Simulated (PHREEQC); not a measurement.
A PHREEQC input (ion-association model, wateq4f.dat):

```
SOLUTION 1
  temp 25
  units mg/L
  pH 6.96
  pe 10.1
  Na 0.787
  K 0.0134
  Ca 1.27
  Mg 0.67
  Cl 1.58
  S(6) 3.26 as SO4
  Alkalinity 2.4 as HCO3
  Zn 0.0283
  O(0) 0.0174
  Ba 0.00778
  Sr 0.019
END
USE solution 1
EQUILIBRIUM_PHASES 1
  Celestite 0 0
  Quartz 0 0.5
  CO2(g) 3.4 10
END
```

The run finishes without an error or a warning.

Its last state differs from that of the intended input:

| quantity | as run | intended |
|---|---|---|
| pH | 2.72 | 6.81 |
| ionic strength (mol/kgw) | 0.00224 | 0.000246 |
| HCO3- (mol/kgw) | 0.00204 | 3.93e-5 |
| MgSO4 (mol/kgw) | 1.22e-7 | 1.87e-7 |
| CaSO4 (mol/kgw) | 1.19e-7 | 1.83e-7 |
| CaHCO3+ (mol/kgw) | 6.55e-7 | 1.47e-8 |

Q: One thing in the input isn't as intended. What explains the difference?

A: Several could match; the one computed here: The fault: the CO2 pressure typed with the wrong sign of its logarithm. The line should read `CO2(g) -3.4` where the input has `CO2(g) 3.4`.
